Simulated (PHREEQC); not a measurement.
Part of a PHREEQC output (ion-association model, phreeqc.dat) (species under 1e-09 mol/kgw left out):

```
Initial solution 1.

-----------------------------Solution composition------------------------------

	Elements           Molality       Moles

	C(4)              4.750e-02   4.750e-02
	Na                9.965e-02   9.965e-02
	S(6)              4.650e-03   4.650e-03

----------------------------Description of solution----------------------------

                                       pH  =  10.900      Charge balance
                                       pe  =   4.000
    Specific Conductance (µS/cm,  15°C)  = 5914
                        Density (g/cm³)  =   1.00483
                               Volume (L)  =   1.00077
                        Activity of water  =   0.998
                 Ionic strength (mol/kgw)  =   1.230e-01
                       Mass of water (kg)  =   1.000e+00
                 Total alkalinity (eq/kg)  =   9.035e-02
                       Total CO2 (mol/kg)  =   4.750e-02
                       Temperature (°C)  =  15.00
                  Electrical balance (eq)  =  -3.457e-15
 Percent error, 100*(Cat-|An|)/(Cat+|An|)  =  -0.00
                               Iterations  =  10
                                  Total H  = 1.110180e+02
                                  Total O  = 5.566780e+01

----------------------------Distribution of species----------------------------

                                               Log       Log       Log    mole V
   Species          Molality    Activity  Molality  Activity     Gamma  cm³/mol

   OH-             4.796e-04   3.592e-04    -3.319    -3.445    -0.126     -4.22
   H2O             5.551e+01   9.976e-01     1.744    -0.001     0.000     18.03
C(4)          4.750e-02
   CO3-2           3.120e-02   1.147e-02    -1.506    -1.941    -0.435     -5.19
   NaCO3-          1.117e-02   8.635e-03    -1.952    -2.064    -0.112     -1.38
   HCO3-           4.976e-03   3.875e-03    -2.303    -2.412    -0.109     24.37
   NaHCO3          1.530e-04   1.574e-04    -3.815    -3.803     0.012      1.80
   CO2             1.248e-07   1.283e-07    -6.904    -6.892     0.012     33.93
Na            9.965e-02
   Na+             8.774e-02   6.814e-02    -1.057    -1.167    -0.110     -1.64
   NaCO3-          1.117e-02   8.635e-03    -1.952    -2.064    -0.112     -1.38
   NaSO4-          5.888e-04   4.584e-04    -3.230    -3.339    -0.109     16.74
   NaHCO3          1.530e-04   1.574e-04    -3.815    -3.803     0.012      1.80
S(6)          4.650e-03
   SO4-2           4.061e-03   1.433e-03    -2.391    -2.844    -0.452     13.99
   NaSO4-          5.888e-04   4.584e-04    -3.230    -3.339    -0.109     16.74

------------------------------Saturation indices-------------------------------

  Phase               SI** log IAP   log K(288 K,   1 atm)

  CO2(g)           -5.55     -6.89   -1.34  CO2
  H2(g)           -29.83    -32.90   -3.07  H2
  H2O(g)           -1.77     -0.00    1.77  H2O
  O2(g)           -27.10    -29.91   -2.81  O2

**For a gas, SI = log10(fugacity). Fugacity = pressure * phi / 1 atm.
  For ideal gases, phi = 1.
```

Question: What share of the Na does its main species hold, and what mean charge does dissolved Na carry?

Answer: Na+ holds 88 % of the Na; over all its species the charge per Na is 0.76.

This is a speciation only: nothing precipitates in the calculation. Species that the database lacks are ignored. Rows of some solids may be left out of the saturation table. The pe isn't typed and stays at its default of 4, so the indices of metals, sulfur and redox gases mean little. Solids whose constants lack an enthalpy keep their 25 °C log K in the table.
